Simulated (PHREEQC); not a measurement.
Part of a PHREEQC output (ion-association model, wateq4f.dat) (species under 1e-09 mol/kgw left out):

```
Initial solution 1.

-----------------------------Solution composition------------------------------

	Elements           Molality       Moles

	Fe(3)             1.000e-01   1.000e-01
	S(6)              1.500e-01   1.500e-01

----------------------------Description of solution----------------------------

                                       pH  =   2.568      Charge balance
                                       pe  =   4.000
                        Activity of water  =   0.998
                 Ionic strength (mol/kgw)  =   1.673e-01
                       Mass of water (kg)  =   1.000e+00
                 Total alkalinity (eq/kg)  =  -2.000e-01
                       Temperature (°C)  =  20.00
                  Electrical balance (eq)  =   9.184e-11
 Percent error, 100*(Cat-|An|)/(Cat+|An|)  =   0.00
                               Iterations  =  15
                                  Total H  = 1.110292e+02
                                  Total O  = 5.611462e+01

----------------------------Distribution of species----------------------------

                                               Log       Log       Log    mole V
   Species          Molality    Activity  Molality  Activity     Gamma  cm³/mol

   H+              3.357e-03   2.705e-03    -2.474    -2.568    -0.094      0.00
   H2O             5.551e+01   9.976e-01     1.744    -0.001     0.000     18.05
Fe(3)         1.000e-01
   FeSO4+          6.985e-02   5.252e-02    -1.156    -1.280    -0.124     (0)
   Fe(SO4)2-       1.817e-02   1.374e-02    -1.741    -1.862    -0.121     (0)
   Fe+3            3.068e-03   4.396e-04    -2.513    -3.357    -0.844     (0)
   FeOH+2          2.428e-03   7.759e-04    -2.615    -3.110    -0.495     (0)
   Fe2(OH)2+4      1.753e-03   1.999e-05    -2.756    -4.699    -1.943     (0)
   FeHSO4+2        1.171e-03   3.826e-04    -2.932    -3.417    -0.486     (0)
   Fe3(OH)4+5      5.666e-04   5.218e-07    -3.247    -6.282    -3.036     (0)
   Fe(OH)2+        1.030e-04   7.814e-05    -3.987    -4.107    -0.120     (0)
   Fe(OH)3         2.862e-09   2.974e-09    -8.543    -8.527     0.017     (0)
S(6)          1.500e-01
   FeSO4+          6.985e-02   5.252e-02    -1.156    -1.280    -0.124     (0)
   SO4-2           3.876e-02   1.220e-02    -1.412    -1.914    -0.502     (0)
   Fe(SO4)2-       1.817e-02   1.374e-02    -1.741    -1.862    -0.121     (0)
   HSO4-           3.879e-03   2.882e-03    -2.411    -2.540    -0.129     (0)
   FeHSO4+2        1.171e-03   3.826e-04    -2.932    -3.417    -0.486     (0)

------------------------------Saturation indices-------------------------------

  Phase               SI** log IAP   log K(293 K,   1 atm)

  Fe(OH)3(a)       -0.55      4.34    4.89  Fe(OH)3
  Goethite          5.16      4.34   -0.82  FeOOH
  H2(g)           -13.14    -16.26   -3.13  H2
  H2O(g)           -1.64     -0.00    1.64  H2O
  Hematite         12.31      8.69   -3.62  Fe2O3
  JarositeH         3.63     -1.07   -4.70  (H3O)Fe3(SO4)2(OH)6
  Maghemite         2.30      8.69    6.39  Fe2O3
  O2(g)           -58.64    -61.50   -2.85  O2

**For a gas, SI = log10(fugacity). Fugacity = pressure * phi / 1 atm.
  For ideal gases, phi = 1.
```

Task: What share of the S does its main species hold, and what mean charge does dissolved S carry?

Result: FeSO4+ holds 47 % of the S; over all its species the charge per S is -0.18.

This is a speciation only: nothing precipitates in the calculation. Examples of supersaturated solids here: Hematite (slow to form), Goethite (slow to form). Others may be too. Rows of some solids may be left out of the saturation table. The pe isn't typed and stays at its default of 4, so the indices of metals, sulfur and redox gases mean little.
